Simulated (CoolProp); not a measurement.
The fluid at 293.15 K and 3.03 MPa is throttled through a valve to 0.36 MPa with no heat exchange. The same conditions are run with several fluids, on thermodynamics alone (safety and materials aside).

The numbers come from the reference Helmholtz-energy equation of state of each fluid (n-butane: Bücker 2006; R1234yf: Lemmon 2022; hydrogen sulfide: Lemmon 2006; R236EA: Rui 2013; tetradecamethylhexasiloxane (MD4M): Thol 2019) in CoolProp.

| fluid | temperature change (K) | final phase | final density (kg/m³) |
|---|---|---|---|
| n-butane | ___ | liquid | ___ |
| R1234yf | ___ | ___ | 133 |
| hydrogen sulfide | -51.5 | two-phase, vapour fraction 0.211 | 29.8 |
| R236EA | ___ | liquid | 1440 |
| tetradecamethylhexasiloxane (MD4M) | ___ | liquid | 891 |

Question: Complete the blanks.

Answer: 
- n-butane, temperature change (K): +0.8
- n-butane, final density (kg/m³): 578
- R1234yf, temperature change (K): -16.1
- R1234yf, final phase: two-phase, vapour fraction 0.135
- R236EA, temperature change (K): +0.6
- tetradecamethylhexasiloxane (MD4M), temperature change (K): +1.2
